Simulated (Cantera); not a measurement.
# Stirred combustor or abatement burner

A perfectly stirred reactor is fed with C₂H₆ : O₂ : N₂ = 1 : 3.8 : 14.3 (molar parts), equivalence ratio 0.92, at 1.01 bar; it is adiabatic with a 748 K inlet, and is followed from long to short residence time, starting on the burning branch (τ in s: 0.047, 0.023, 0.011, 0.0054, 0.0026, 0.0013, 0.00063, 0.0003, 0.00015, 7.2e-05, 3.5e-05, 1.7e-05, 8.2e-06).

Computed with Cantera and GRI-Mech 3.0 (53 species, 325 reactions).

| τ (s) | T (K) | x C₂H₆ | x O₂ | x CO₂ | x O | x H₂ | x HCN | x C₂H₂ |
|---|---|---|---|---|---|---|---|---|
| 0.047 | 2409 | 1.85e-7 | 0.0208 | 0.0851 | 0.00153 | 0.00436 | 2.69e-7 | 3.99e-7 |
| 0.023 | 2399 | 3.74e-7 | 0.0217 | 0.0841 | 0.00171 | 0.00466 | 3.75e-7 | 7.34e-7 |
| 0.011 | 2379 | 7.74e-7 | 0.0231 | 0.0823 | 0.00203 | 0.00521 | 4.54e-7 | 1.29e-6 |
| 0.0054 | 2346 | 1.55e-6 | 0.0247 | 0.0796 | 0.00254 | 0.00608 | 4.80e-7 | 2.04e-6 |
| 0.0026 | 2301 | 3.13e-6 | 0.0268 | 0.0761 | 0.00331 | 0.00727 | 4.81e-7 | 3.02e-6 |
| 0.0013 | 2250 | 6.02e-6 | 0.0289 | 0.0725 | 0.00421 | 0.00857 | 4.99e-7 | 4.16e-6 |
| 0.00063 | 2192 | 1.19e-5 | 0.0311 | 0.0686 | 0.00523 | 0.00996 | 5.71e-7 | 5.77e-6 |
| 0.00030 | 2133 | 2.43e-5 | 0.0336 | 0.0645 | 0.00617 | 0.0113 | 7.44e-7 | 8.46e-6 |
| 0.00015 | 2078 | 4.91e-5 | 0.0366 | 0.0599 | 0.00669 | 0.0123 | 1.08e-6 | 1.34e-5 |
| 7.2e-5 | 2018 | 0.000114 | 0.0415 | 0.0528 | 0.00640 | 0.0132 | 1.86e-6 | 2.67e-5 |
| 3.5e-5 | 1924 | 0.000374 | 0.0534 | 0.0378 | 0.00399 | 0.0150 | 4.27e-6 | 0.000100 |
| 1.7e-5 | 748 | 0.0524 | 0.199 | <1e-12 | <1e-12 | <1e-12 | <1e-12 | <1e-12 |
| 8.2e-6 | 748 | 0.0524 | 0.199 | <1e-12 | <1e-12 | <1e-12 | <1e-12 | <1e-12 |
x: mole fraction; the columns are a selection and need not sum to one.
